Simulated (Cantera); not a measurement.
Charge: 1 mol acetone, 0.68 mol NH₃, held at 750 Torr.

Method: chemical equilibrium by Gibbs-energy minimisation in Cantera with the NASA 1993 tables (ideal gas, pure condensed phases). Candidate condensed phases: C, C₆H₆, C₇H₈, C₈H₁₈, H₂O; 169 gas species. Ions and electrons are included (thermal ionisation). The feed counts by its element totals alone. The numbers say what is thermodynamically allowed, not how fast it happens. All values below are at 4500 K.

Base state: H 0.698, CO 0.0987, C 0.0739, H₂ 0.0408, N₂ 0.0219, C₂ 0.0188, CN 0.0166, C₃ 0.0158 (mole fractions); condensed: gas only.

Question: What changes in the equilibrium state with this change: acetone replaced by C?

Answer: 
```csv
species,before,after
H,0.698,0.635
C,0.0739,0.0975
N₂,0.0219,0.0910
CO,0.0987,0
CN,0.0166,0.0447
C₃,0.0158,0.0364
C₂,0.0188,0.0327
C₂H,0.00654,0.0103
H₂,0.0408,0.0337
C₂O,1.56e-5,0
C₂N₂,1.63e-5,0.000118
```
